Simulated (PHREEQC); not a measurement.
Part of a PHREEQC output (ion-association model, wateq4f.dat) (species under 1e-09 mol/kgw left out):

```
Initial solution 1.

-----------------------------Solution composition------------------------------

	Elements           Molality       Moles

	Cl                5.400e-02   5.400e-02
	Fe(2)             2.700e-02   2.700e-02

----------------------------Description of solution----------------------------

                                       pH  =   4.969      Charge balance
                                       pe  =   4.000
                        Activity of water  =   0.999
                 Ionic strength (mol/kgw)  =   7.952e-02
                       Mass of water (kg)  =   1.000e+00
                 Total alkalinity (eq/kg)  =   1.441e-13
                       Temperature (°C)  =  81.00
                  Electrical balance (eq)  =   3.054e-12
 Percent error, 100*(Cat-|An|)/(Cat+|An|)  =   0.00
                               Iterations  =   7
                                  Total H  = 1.110125e+02
                                  Total O  = 5.550623e+01

----------------------------Distribution of species----------------------------

                                               Log       Log       Log    mole V
   Species          Molality    Activity  Molality  Activity     Gamma  cm³/mol

   H+              1.311e-05   1.073e-05    -4.882    -4.969    -0.087      0.00
   OH-             3.138e-08   2.375e-08    -7.503    -7.624    -0.121     (0)
   H2O             5.551e+01   9.986e-01     1.744    -0.001     0.000     18.55
Cl            5.400e-02
   Cl-             5.327e-02   4.042e-02    -1.274    -1.393    -0.120     (0)
   FeCl+           7.319e-04   5.691e-04    -3.136    -3.245    -0.109     (0)
Fe(2)         2.700e-02
   Fe+2            2.625e-02   1.020e-02    -1.581    -1.991    -0.411     (0)
   FeCl+           7.319e-04   5.691e-04    -3.136    -3.245    -0.109     (0)
   FeOH+           1.308e-05   1.017e-05    -4.884    -4.993    -0.109     (0)

------------------------------Saturation indices-------------------------------

  Phase               SI** log IAP   log K(354 K,   1 atm)

  H2(g)           -17.94    -21.29   -3.35  H2
  H2O(g)           -0.29     -0.00    0.29  H2O
  O2(g)           -31.48    -34.58   -3.11  O2

**For a gas, SI = log10(fugacity). Fugacity = pressure * phi / 1 atm.
  For ideal gases, phi = 1.
```

Task: What share of the Fe does its main species hold, and what mean charge does dissolved Fe carry?

Result: Fe+2 holds 97 % of the Fe; over all its species the charge per Fe is 1.97.

This is a speciation only: nothing precipitates in the calculation. Constants without temperature data keep their 25 °C values here. Rows of some solids may be left out of the saturation table. The pe isn't typed and stays at its default of 4, so the indices of metals, sulfur and redox gases mean little. Solids whose constants lack an enthalpy keep their 25 °C log K in the table.
